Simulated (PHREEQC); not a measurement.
Predominance of Mn at 25 °C: total Mn 0.001 mol/kgw, in an inert sodium salt; pH is set by adding NaOH or an inert acid, and the ionic strength runs from 0.10 to 0.25 mol/kgw over the map. No CO2 enters from the air. The second axis is pe, inside the stability field of water, with full redox equilibrium. The run lets Pyrochroite, Pyrolusite, Manganite, Hausmannite, Bixbyite precipitate or redissolve, and no other solid.  Each point names the form that holds most of the Mn.

Computed with PHREEQC (ion-association model, wateq4f.dat).

Task: At pe = -5, how does the predominant form change with pH (grid from 6 to 13, step 1)?

Result: Mn+2 at pH 6 to 9; Pyrochroite (solid) at pH 10 to 12; Hausmannite (solid) at pH 13.

Task: At pe = 6, how does the predominant form change with pH (grid from 1 to 13, step 1)?

Result: Mn+2 at pH 1 to 7; Hausmannite (solid) at pH 8; Bixbyite (solid) at pH 9 to 10; Pyrolusite (solid) at pH 11 to 13.

Phases and species missing from the database can't appear, and slow reactions may keep a real system off this map.
